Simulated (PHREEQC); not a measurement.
Part of a PHREEQC output (ion-association model, phreeqc.dat) (species under 1e-09 mol/kgw left out):

```
Initial solution 1.

-----------------------------Solution composition------------------------------

	Elements           Molality       Moles

	Mn(2)             1.100e-01   1.100e-01
	S(6)              1.421e-01   1.421e-01
	Zn                6.200e-05   6.200e-05

----------------------------Description of solution----------------------------

                                       pH  =   1.702      Charge balance
                                       pe  =   4.000
    Specific Conductance (µS/cm,  25°C)  = 17400
                        Density (g/cm³)  =   1.01425
                               Volume (L)  =   1.00543
                        Activity of water  =   0.996
                 Ionic strength (mol/kgw)  =   2.720e-01
                       Mass of water (kg)  =   1.000e+00
                 Total alkalinity (eq/kg)  =  -6.400e-02
                       Temperature (°C)  =  25.00
                  Electrical balance (eq)  =   1.143e-11
 Percent error, 100*(Cat-|An|)/(Cat+|An|)  =   0.00
                               Iterations  =   9
                                  Total H  = 1.110764e+02
                                  Total O  = 5.607446e+01

----------------------------Distribution of species----------------------------

                                               Log       Log       Log    mole V
   Species          Molality    Activity  Molality  Activity     Gamma  cm³/mol

   H+              2.527e-02   1.986e-02    -1.597    -1.702    -0.105      0.00
   H2O             5.551e+01   9.961e-01     1.744    -0.002     0.000     18.07
Mn(2)         1.100e-01
   Mn+2            6.334e-02   1.892e-02    -1.198    -1.723    -0.525    -17.25
   MnSO4           4.666e-02   4.967e-02    -1.331    -1.304     0.027     22.54
S(6)          1.421e-01
   SO4-2           5.663e-02   1.476e-02    -1.247    -1.831    -0.584     16.36
   MnSO4           4.666e-02   4.967e-02    -1.331    -1.304     0.027     22.54
   HSO4-           3.873e-02   2.850e-02    -1.412    -1.545    -0.133     40.72
   ZnSO4           2.397e-05   2.552e-05    -4.620    -4.593     0.027     21.71
   Zn(SO4)2-2      1.044e-05   3.061e-06    -4.981    -5.514    -0.533     -9.27
Zn            6.200e-05
   Zn+2            2.759e-05   7.374e-06    -4.559    -5.132    -0.573    -24.39
   ZnSO4           2.397e-05   2.552e-05    -4.620    -4.593     0.027     21.71
   Zn(SO4)2-2      1.044e-05   3.061e-06    -4.981    -5.514    -0.533     -9.27

------------------------------Saturation indices-------------------------------

  Phase               SI** log IAP   log K(298 K,   1 atm)

  H2(g)           -11.45    -14.55   -3.10  H2
  H2O(g)           -1.50     -0.00    1.50  H2O
  Hausmannite     -44.59     16.44   61.03  Mn3O4
  Manganite       -17.96      7.38   25.34  MnOOH
  O2(g)           -60.38    -63.28   -2.89  O2
  Pyrochroite     -13.52      1.68   15.20  Mn(OH)2
  Pyrolusite      -28.30     13.08   41.38  MnO2:H2O
  Zn(OH)2(e)      -13.23     -1.73   11.50  Zn(OH)2

**For a gas, SI = log10(fugacity). Fugacity = pressure * phi / 1 atm.
  For ideal gases, phi = 1.
```

Q: What share of the S does its main species hold, and what mean charge does dissolved S carry?

A: SO4-2 holds 40 % of the S; over all its species the charge per S is -1.07.

This is a speciation only: nothing precipitates in the calculation. Rows of some solids may be left out of the saturation table. The pe isn't typed and stays at its default of 4, so the indices of metals, sulfur and redox gases mean little.
